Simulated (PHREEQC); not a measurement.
PHREEQC input (ion-association model, wateq4f.dat):

```
SOLUTION 1
  temp 53
  units mol/kgw
  pH 7 charge
  C(4) 0.07104
  K 0.142
  N(5) 0.000255
  Al 8.5e-05
END
```

Output (species under 1e-10 mol/kgw left out):

```
Initial solution 1.

-----------------------------Solution composition------------------------------

	Elements           Molality       Moles

	Al                8.500e-05   8.500e-05
	C(4)              7.104e-02   7.104e-02
	K                 1.420e-01   1.420e-01
	N(5)              2.550e-04   2.550e-04

----------------------------Description of solution----------------------------

                                       pH  =  10.791      Charge balance
                                       pe  =   4.000
                        Activity of water  =   0.996
                 Ionic strength (mol/kgw)  =   2.070e-01
                       Mass of water (kg)  =   1.000e+00
                 Total alkalinity (eq/kg)  =   1.420e-01
                       Total CO2 (mol/kg)  =   7.104e-02
                       Temperature (°C)  =  53.00
                  Electrical balance (eq)  =  -3.506e-15
 Percent error, 100*(Cat-|An|)/(Cat+|An|)  =  -0.00
                               Iterations  =  10
                                  Total H  = 1.110244e+02
                                  Total O  = 5.572607e+01

----------------------------Distribution of species----------------------------

                                               Log       Log       Log    mole V
   Species          Molality    Activity  Molality  Activity     Gamma  cm³/mol

   OH-             5.623e-03   3.892e-03    -2.250    -2.410    -0.160     (0)
   H2O             5.551e+01   9.963e-01     1.744    -0.002     0.000     18.26
Al            8.500e-05
   Al(OH)4-        8.500e-05   6.080e-05    -4.071    -4.216    -0.145     (0)
   Al(OH)3         2.798e-10   2.935e-10    -9.553    -9.532     0.021     (0)
C(4)          7.104e-02
   CO3-2           6.500e-02   1.882e-02    -1.187    -1.725    -0.538     (0)
   HCO3-           6.043e-03   4.433e-03    -2.219    -2.353    -0.135     (0)
   CO2             1.323e-07   1.388e-07    -6.878    -6.858     0.021     (0)
K             1.420e-01
   K+              1.420e-01   9.897e-02    -0.848    -1.004    -0.157     (0)
N(5)          2.550e-04
   NO3-            2.550e-04   1.731e-04    -3.593    -3.762    -0.168     (0)

------------------------------Saturation indices-------------------------------

  Phase               SI** log IAP   log K(326 K,   1 atm)

  Al(OH)3(a)       -4.11      5.02    9.13  Al(OH)3
  Boehmite         -1.79      5.02    6.81  AlOOH
  CO2(g)           -5.12     -6.86   -1.73  CO2
  Diaspore         -0.30      5.02    5.33  AlOOH
  Gibbsite         -1.65      5.02    6.68  Al(OH)3
  H2(g)           -29.58    -32.84   -3.26  H2
  H2O(g)           -0.85     -0.00    0.85  H2O
  O2(g)           -15.39    -18.44   -3.04  O2

**For a gas, SI = log10(fugacity). Fugacity = pressure * phi / 1 atm.
  For ideal gases, phi = 1.
```

Precipitation was switched off in this run. Complexes and solids missing from the database can't appear. At this temperature some constants are extrapolated from 25 °C, and those without enthalpy data are left unchanged. Rows of some solids may be left out of the saturation table. The pe isn't typed and stays at its default of 4, so the indices of metals, sulfur and redox gases mean little. Solids whose constants lack an enthalpy keep their 25 °C log K in the table.
